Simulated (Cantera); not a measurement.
Cantera run:

```python
import numpy as np
import cantera as ct

gas_names = """
    C CCL CCL2 CCL3 CCL4 CH CHCL CHCL3 CH2 CH2CL2 CH3 CH3CL CH4 C2 C2CL2 C2CL4 C2CL6 C2H C2HCL
    C2H2,acetylene C2H2,vinylidene C2H3,vinyl C2H4 C2H5 C2H6 C3 C3H3,propargyl C3H4,allene C3H4,propyne
    C3H4,cyclo- C3H5,allyl C3H6,propylene C3H6,cyclo- C3H7,n-propyl C3H7,i-propyl C3H8 C4 C4H2
    C4H4,1,3-cyclo- C4H6,butadiene C4H6,2-butyne C4H6,cyclo- C4H8,1-butene C4H8,cis2-buten
    C4H8,tr2-butene C4H8,isobutene C4H8,cyclo- C4H9,n-butyl C4H9,i-butyl C4H9,s-butyl C4H9,t-butyl
    C4H10,isobutane C4H10,n-butane C5 C5H6,1,3cyclo- C5H8,cyclo- C5H10,1-pentene C5H10,cyclo-
    C5H11,pentyl C5H11,t-pentyl C5H12,n-pentane C5H12,i-pentane CH3C(CH3)2CH3 C6H2 C6H5,phenyl C6H6
    C6H10,cyclo- C6H12,1-hexene C6H12,cyclo- C6H13,n-hexyl C7H7,benzyl C7H8 C7H14,1-heptene
    C7H15,n-heptyl C7H16,n-heptane C8H8,styrene C8H10,ethylbenz C8H16,1-octene C8H17,n-octyl
    C8H18,isooctane C8H18,n-octane C9H19,n-nonyl C10H8,naphthale C10H21,n-decyl C12H9,o-bipheny
    C12H10,bipheny CL CL2 H HCL H2 Si SiC SiC2 SiC4H12 SiCL SiCL2 SiCL3 SiCL4 SiH SiHCL3 SiH2 SiH2CL2
    SiH3 SiH3CL SiH4 Si2 Si2C Si3
""".split()
cond_names = """
    C(gr) C6H6(L) C7H8(L) C8H18(L),n-octa Si(cr) Si(L) SiC(b)
""".split()


def load(file, names, dense=False):
    # The tables refer to 1 bar. Condensed volumes are neglected.
    table = {s.name: s for s in ct.Species.list_from_file(file)}
    out = []
    for n in names:
        d = dict(table[n].input_data)
        d["thermo"] = dict(d["thermo"], **{"reference-pressure": 1e5})
        if dense:
            d["equation-of-state"] = {"model": "constant-volume", "density": "1e6 g/cm^3"}
        out.append(ct.Species.from_dict(d))
    return out


gas = ct.Solution(thermo="ideal-gas", species=load("nasa_gas.yaml", gas_names))
cond = {s.name: ct.Solution(thermo="fixed-stoichiometry", species=[s], name=s.name)
        for s in load("nasa_condensed.yaml", cond_names, dense=True)}
atoms = {
    'CH3SiCl3': {'C': 1, 'H': 3, 'Si': 1, 'CL': 3},
    'HCl': {'H': 1, 'CL': 1},
    'H2': {'H': 2},
}
top_T = {'C(gr)': 4500, 'SiC(b)': 3050}  # K; cautious upper limits of use, not melting points


def equilibrate(T, P, feed):
    n = {}
    for name, mol in feed.items():
        for a, k in atoms[name].items():
            n[a] = n.get(a, 0.0) + k * mol
    gas.TPX = T, P, n
    mass = sum(n.values()) * gas.mean_molecular_weight
    gas.equilibrate("TP")
    valid = [c for c in cond.values() if c.min_temp <= T <= top_T.get(c.name, c.max_temp)]
    mix = ct.Mixture([(gas, mass / gas.mean_molecular_weight)] + [(c, 0.0) for c in valid])
    mix.T, mix.P = T, P
    mix.equilibrate("TP", solver="vcs", rtol=1e-11, max_steps=5000)
    return mix


results = []
feed = {'CH3SiCl3': 1, 'HCl': 3, 'H2': 16}  # mol
P = 52000  # Pa
for T in [1623, 1673, 1723, 1773, 1823, 1873, 1923, 1973, 2023, 2073, 2123, 2173, 2223, 2273]:
    mix = equilibrate(T, P, feed)
    results.append((T, P, feed, dict(zip(mix.species_names, mix.species_moles))))
    x = sorted(zip(gas.X, gas.species_names), reverse=True)
    print(f"T = {T:g} K  P = {P:g} Pa  gas = {mix.phase_moles(0):.4g} mol")
    print("   x: " + "  ".join(f"{s} {v:.3e}" for v, s in x if v > 1e-05))
    print("   condensed (mol): " + ("  ".join(f"{mix.phase(i).name} {mix.phase_moles(i):.4g}"
          for i in range(1, mix.n_phases) if mix.phase_moles(i) > 1e-12) or "none"))
```

Output:

```
T = 1623 K  P = 52000 Pa  gas = 21.96 mol
   x: H2 7.342e-01  HCL 2.598e-01  SiCL2 3.655e-03  SiCL3 9.601e-04  SiCL4 5.887e-04  CH4 4.156e-04  SiHCL3 2.577e-04  H 8.213e-05  C2H2,acetylene 2.558e-05  CL 2.289e-05  SiH2CL2 1.904e-05
   condensed (mol): C(gr) 0.1101  SiC(b) 0.8796
T = 1673 K  P = 52000 Pa  gas = 21.97 mol
   x: H2 7.341e-01  HCL 2.594e-01  SiCL2 4.415e-03  SiCL3 8.891e-04  SiCL4 3.735e-04  CH4 3.402e-04  SiHCL3 1.896e-04  H 1.353e-04  C2H2,acetylene 4.183e-05  CL 3.735e-05  SiH2CL2 1.660e-05
   condensed (mol): C(gr) 0.1199  SiC(b) 0.8707
T = 1723 K  P = 52000 Pa  gas = 21.98 mol
   x: H2 7.344e-01  HCL 2.586e-01  SiCL2 5.247e-03  SiCL3 8.213e-04  CH4 2.821e-04  SiCL4 2.413e-04  H 2.167e-04  SiHCL3 1.411e-04  C2H2,acetylene 6.646e-05  CL 5.910e-05  SiH2CL2 1.453e-05
   condensed (mol): C(gr) 0.1329  SiC(b) 0.8579
T = 1773 K  P = 52000 Pa  gas = 21.99 mol
   x: H2 7.348e-01  HCL 2.573e-01  SiCL2 6.149e-03  SiCL3 7.579e-04  H 3.382e-04  CH4 2.367e-04  SiCL4 1.587e-04  SiHCL3 1.063e-04  C2H2,acetylene 1.029e-04  CL 9.100e-05  SiH2CL2 1.278e-05
   condensed (mol): C(gr) 0.1482  SiC(b) 0.842
T = 1823 K  P = 52000 Pa  gas = 21.99 mol
   x: H2 7.353e-01  HCL 2.557e-01  SiCL2 7.117e-03  SiCL3 6.991e-04  H 5.152e-04  CH4 2.006e-04  C2H2,acetylene 1.554e-04  CL 1.367e-04  SiCL4 1.061e-04  SiHCL3 8.097e-05  SiH2CL2 1.128e-05
   condensed (mol): C(gr) 0.165  SiC(b) 0.8236
T = 1873 K  P = 52000 Pa  gas = 22 mol
   x: H2 7.358e-01  HCL 2.538e-01  SiCL2 8.145e-03  H 7.678e-04  SiCL3 6.449e-04  C2H2,acetylene 2.296e-04  CL 2.006e-04  CH4 1.716e-04  SiCL4 7.218e-05  SiHCL3 6.235e-05  SiH2CL2 1.001e-05
   condensed (mol): C(gr) 0.1827  SiC(b) 0.8033
T = 1923 K  P = 52000 Pa  gas = 22 mol
   x: H2 7.364e-01  HCL 2.518e-01  SiCL2 9.226e-03  H 1.121e-03  SiCL3 5.950e-04  C2H2,acetylene 3.324e-04  CL 2.884e-04  CH4 1.482e-04  SiCL4 4.985e-05  SiHCL3 4.850e-05  SiCL 1.230e-05
   condensed (mol): C(gr) 0.2007  SiC(b) 0.7812
T = 1973 K  P = 52000 Pa  gas = 22.01 mol
   x: H2 7.368e-01  HCL 2.495e-01  SiCL2 1.035e-02  H 1.606e-03  SiCL3 5.492e-04  C2H2,acetylene 4.720e-04  CL 4.065e-04  CH4 1.289e-04  SiHCL3 3.808e-05  SiCL4 3.491e-05  SiCL 2.138e-05
   condensed (mol): C(gr) 0.2186  SiC(b) 0.7576
T = 2023 K  P = 52000 Pa  gas = 22.02 mol
   x: H2 7.372e-01  HCL 2.471e-01  SiCL2 1.152e-02  H 2.261e-03  C2H2,acetylene 6.585e-04  CL 5.629e-04  SiCL3 5.070e-04  CH4 1.129e-04  SiCL 3.608e-05  SiHCL3 3.016e-05  SiCL4 2.478e-05
   condensed (mol): C(gr) 0.2355  SiC(b) 0.7327
T = 2073 K  P = 52000 Pa  gas = 22.04 mol
   x: H2 7.373e-01  HCL 2.445e-01  SiCL2 1.271e-02  H 3.132e-03  C2H2,acetylene 9.036e-04  CL 7.665e-04  SiCL3 4.682e-04  CH4 9.956e-05  SiCL 5.927e-05  SiHCL3 2.407e-05  SiCL4 1.780e-05  Si 1.364e-05
   condensed (mol): C(gr) 0.251  SiC(b) 0.7066
T = 2123 K  P = 52000 Pa  gas = 22.05 mol
   x: H2 7.371e-01  HCL 2.417e-01  SiCL2 1.392e-02  H 4.271e-03  C2H2,acetylene 1.221e-03  CL 1.028e-03  SiCL3 4.324e-04  SiCL 9.494e-05  CH4 8.829e-05  Si 2.751e-05  SiHCL3 1.936e-05  SiCL4 1.294e-05  SiH2 1.272e-05
   condensed (mol): C(gr) 0.2643  SiC(b) 0.6793
T = 2173 K  P = 52000 Pa  gas = 22.07 mol
   x: H2 7.366e-01  HCL 2.387e-01  SiCL2 1.514e-02  H 5.743e-03  C2H2,acetylene 1.626e-03  CL 1.358e-03  SiCL3 3.993e-04  SiCL 1.486e-04  CH4 7.869e-05  Si 5.370e-05  SiH2 1.908e-05  SiHCL3 1.567e-05  SiH 1.551e-05  CH3 1.181e-05
   condensed (mol): C(gr) 0.2748  SiC(b) 0.6508
T = 2223 K  P = 52000 Pa  gas = 22.1 mol
   x: H2 7.357e-01  HCL 2.355e-01  SiCL2 1.636e-02  H 7.619e-03  C2H2,acetylene 2.135e-03  CL 1.771e-03  SiCL3 3.688e-04  SiCL 2.274e-04  Si 1.017e-04  CH4 7.044e-05  SiH2 2.807e-05  SiH 2.663e-05  CH3 1.392e-05  SiHCL3 1.275e-05  SiC2 1.066e-05
   condensed (mol): C(gr) 0.2819  SiC(b) 0.6206
T = 2273 K  P = 52000 Pa  gas = 22.14 mol
   x: H2 7.341e-01  HCL 2.322e-01  SiCL2 1.756e-02  H 9.981e-03  C2H2,acetylene 2.768e-03  CL 2.279e-03  SiCL 3.411e-04  SiCL3 3.404e-04  Si 1.872e-04  CH4 6.329e-05  SiH 4.460e-05  SiH2 4.055e-05  SiC2 2.351e-05  CH3 1.625e-05  Si2C 1.397e-05  SiHCL3 1.044e-05
   condensed (mol): C(gr) 0.285  SiC(b) 0.5884
```

Cantera equilibrium calculation (NASA polynomials, part measured and part estimated; ideal gas, pure solids and liquids). The feed counts by its element totals alone. The tables' values for SiCl3, SiCl are old estimates; treat these amounts as uncertain. Gases not in the tables: Si2H6 and higher silanes.
